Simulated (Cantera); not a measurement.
**Equilibrium for silicon carbide growth: SiH₄ + C₂H₂ + H₂**

Feed: 1 mol SiH₄, 0.36 mol C₂H₂, 170 mol H₂.

Cantera equilibrium calculation (NASA polynomials, part measured and part estimated; ideal gas, pure solids and liquids). Candidate condensed phases: C, C₆H₆, C₇H₈, C₈H₁₈, Si, SiC; 87 gas species. Mutual solubility and eutectic melting of coexisting phases are not modelled. Kinetics and transport are ignored.

Question: Map the stable condensed phases over T = 948, 1098, 1248, 1398, 1548, 1698, 1848, 1998, 2148, 2298, 2448, 2598 K and P in Pa = 100, 240, 560, 1300, 3200, 7500, 18000, 42000, 100000.

Answer: 
```
T in K \ P in Pa
            100    240    560   1300   3200   7500  18000  42000 100000
   2598       A      A      A      A      A      A      A      A      A
   2448       A      A      A      A      A      A      A      A      B
   2298       A      A      A      A      A      B      B      B      B
   2148       A      A      B      B      B      B      B      C      C
   1998       B      B      B      B      B      C      C      C      C
   1848       B      B      C      C      C      C      C      C      C
   1698       C      C      C      C      C      C      C      C      C
   1548       C      C      C      C      C      C      C      C      C
   1398       C      C      C      C      C      C      C      C      C
   1248       C      C      C      C      C      C      C      C      C
   1098       C      C      C      C      C      C      C      C      C
    948       C      C      C      C      C      C      C      C      C
```
A: gas only; B: SiC; C: Si + SiC.
